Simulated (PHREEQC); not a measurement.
Part of a PHREEQC output (ion-association model, wateq4f.dat) (species under 1e-09 mol/kgw left out):

```
Initial solution 1.

-----------------------------Solution composition------------------------------

	Elements           Molality       Moles

	B                 3.500e-05   3.500e-05
	F                 2.473e-01   2.473e-01
	N(-3)             1.224e-01   1.224e-01
	Si                1.200e-03   1.200e-03

----------------------------Description of solution----------------------------

                                       pH  =   3.159      Charge balance
                                       pe  =   4.000
                        Activity of water  =   0.994
                 Ionic strength (mol/kgw)  =   1.244e-01
                       Mass of water (kg)  =   1.000e+00
                 Total alkalinity (eq/kg)  =  -1.249e-01
                       Temperature (°C)  =  20.00
                  Electrical balance (eq)  =   3.946e-13
 Percent error, 100*(Cat-|An|)/(Cat+|An|)  =   0.00
                               Iterations  =  11
                                  Total H  = 1.116221e+02
                                  Total O  = 5.550622e+01

----------------------------Distribution of species----------------------------

                                               Log       Log       Log    mole V
   Species          Molality    Activity  Molality  Activity     Gamma  cm³/mol

   H+              8.472e-04   6.927e-04    -3.072    -3.159    -0.087      0.00
   H2O             5.551e+01   9.945e-01     1.744    -0.002     0.000     18.05
B             3.500e-05
   BF4-            3.483e-05   2.532e-05    -4.458    -4.596    -0.138     (0)
   BF3OH-          1.693e-07   1.231e-07    -6.771    -6.910    -0.138     (0)
   BF2(OH)2-       2.803e-09   2.038e-09    -8.552    -8.691    -0.138     (0)
F             2.473e-01
   F-              9.651e-02   7.203e-02    -1.015    -1.142    -0.127     (0)
   HF              6.652e-02   6.845e-02    -1.177    -1.165     0.012     (0)
   HF2-            2.431e-02   1.814e-02    -1.614    -1.741    -0.127     (0)
   H2F2            1.418e-02   1.459e-02    -1.848    -1.836     0.012     (0)
   SiF6-2          1.200e-03   4.236e-04    -2.921    -3.373    -0.452     (0)
   BF4-            3.483e-05   2.532e-05    -4.458    -4.596    -0.138     (0)
   BF3OH-          1.693e-07   1.231e-07    -6.771    -6.910    -0.138     (0)
   BF2(OH)2-       2.803e-09   2.038e-09    -8.552    -8.691    -0.138     (0)
N(-3)         1.224e-01
   NH4+            1.224e-01   9.436e-02    -0.912    -1.025    -0.113     (0)
   NH3             5.419e-08   5.419e-08    -7.266    -7.266     0.000     (0)
Si            1.200e-03
   SiF6-2          1.200e-03   4.236e-04    -2.921    -3.373    -0.452     (0)

------------------------------Saturation indices-------------------------------

  Phase               SI** log IAP   log K(293 K,   1 atm)

  Chalcedony      -10.66    -14.27   -3.61  SiO2
  Cristobalite    -10.61    -14.27   -3.66  SiO2
  H2(g)           -14.32    -17.45   -3.13  H2
  H2O(g)           -1.64     -0.00    1.64  H2O
  NH3(g)           -9.14     -7.27    1.87  NH3
  O2(g)           -56.28    -59.13   -2.85  O2
  Quartz          -10.21    -14.27   -4.06  SiO2
  Silicagel       -11.19    -14.27   -3.07  SiO2
  SiO2(a)         -11.51    -14.27   -2.75  SiO2

**For a gas, SI = log10(fugacity). Fugacity = pressure * phi / 1 atm.
  For ideal gases, phi = 1.
```

Question: What share of the F does its main species hold, and what mean charge does dissolved F carry?

Answer: F- holds 39 % of the F; over all its species the charge per F is -0.50.

Precipitation was switched off in this run. Species that the database lacks are ignored. wateq4f.dat counts part of the HF as a dimer, H2F2, which phreeqc.dat doesn't know; its constant is uncertain. SiF6-2 is the database's only silicon fluoride. Real BF4- forms and hydrolyses slowly; the run takes it at equilibrium. Rows of some solids may be left out of the saturation table. The pe isn't typed and stays at its default of 4, so the indices of metals, sulfur and redox gases mean little.
